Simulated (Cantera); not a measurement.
A freely propagating, adiabatic, planar premixed flame of C2H6 : O2 : N2 = 1 : 2.92 : 12.3 (molar parts), unburnt at 700 K and 75.0 Torr; mixture-averaged transport, grid criteria slope 0.08 and curve 0.16, no radiation.

Cantera simulation using GRI-Mech 3.0 (53 species, 325 reactions); the numbers are that mechanism's predictions, not measurements. Burning velocities carry a grid error of a few per cent, more on coarse grids.

Predict: laminar burning velocity; thermal thickness; peak x(CH3); peak x(CO); peak x(OH); peak x(HCO).


| Item | Result |
|---|---|
| laminar burning velocity | 203 cm/s |
| thermal thickness | 2.47 mm |
| peak x(CH3) | 0.00692 |
| peak x(CO) | 0.0799 |
| peak x(OH) | 0.00921 |
| peak x(HCO) | 0.000135 |
